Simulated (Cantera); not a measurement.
Feed: 1 mol SiC, 0.34 mol CO₂, 650 mol N₂, at 1175 K and 91.0 mbar.

Method: chemical equilibrium by Gibbs-energy minimisation in Cantera with the NASA 1993 tables (ideal gas, pure condensed phases). Candidate condensed phases: C, Si, SiC, SiO₂, Si₂N₂O, Si₃N₄; 34 gas species. N₂ is the only nitrogen source here; it is nearly inert below about 1500 K, so the nitride shown seldom forms there in practice. Kinetics and transport are ignored.

Base state: N₂ 1.000, CO 0.000277 (mole fractions); condensed: C(graphite) + Si₂N₂O(s).

Task: What changes in the equilibrium state with this change: temperature from 1175 K to 2100 K?

Result: 
```csv
species,before,after
N₂,1.000,0.999
CO,0.000277,0.000960
Si,<1e-9,0.000315
SiO,<1e-9,8.46e-5
SiN,<1e-9,1.97e-5
"C(graphite), mol",1.16,0
"Si₂N₂O(s), mol",0.500,0
"SiC(s), mol",0,0.701
```
The tables' values for SiN are old estimates; treat these amounts as uncertain.

Task: What changes in the equilibrium state with this change: CO₂ from 0.34 to 1.6 mol?

Result: 
| species | before | after |
|---|---|---|
| N₂ | 1.000 | 0.996 |
| CO | 0.000277 | 0.00399 |
| C(graphite), mol | 1.16 | 0 |
| Si₂N₂O(s), mol | 0.500 | 0.467 |
| SiO₂(β-quartz), mol | 0 | 0.0665 |
Mutual solubility and eutectic melting of coexisting phases are not modelled. The tables hold silica as quartz up to 1696 K and as liquid above; real silica turns to tridymite and cristobalite and melts near 1996 K.

Task: What changes in the equilibrium state with this change: pressure from 91.0 mbar to 2.40 Pa?

Result: 
```tsv
species	before	after
N₂	1.000	0.999
CO	0.000277	0.000871
C(graphite), mol	1.16	0
Si₂N₂O(s), mol	0.500	0.113
SiC(s), mol	0	0.773
```
Mutual solubility and eutectic melting of coexisting phases are not modelled.
